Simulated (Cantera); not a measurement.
Source: NASA polynomial tables (part measured, part estimated), evaluated in Cantera. Values are per mole of reaction as written; species without (g) are pure solids or liquids, kept so even where they would boil at 1 bar.

4 NH3(g) + 2 Cr2O3 → 4 CrN + 6 H2(g) + 3 O2(g), with ΔH° = 1984.9 kJ and ΔS° = 618.2 J/K at 300 K.

Task: How far is the shortcut ΔG° ≈ ΔH°(300 K) − T·ΔS°(300 K) from the full temperature-dependent value at 350, 500, 650, 800, 950, 1100, 1250, 1400, 1550, 1700, 1850 K?

Result: 
```tsv
T (K)	shortcut (kJ)	full (kJ)	difference (kJ)	difference in log10 K
350	1768.5	1768.2	0.3	-0.05
500	1675.8	1671.3	4.5	-0.47
650	1583.1	1571.4	11.7	-0.94
800	1490.4	1469.8	20.6	-1.34
950	1397.6	1367.2	30.4	-1.67
1100	1304.9	1264.1	40.8	-1.94
1250	1212.2	1160.8	51.4	-2.15
1400	1119.4	1057.2	62.2	-2.32
1550	1026.7	953.6	73.1	-2.46
1700	934.0	850.0	84.0	-2.58
1850	841.3	746.5	94.8	-2.68
```
The shortcut ignores the heat-capacity change of the reaction.
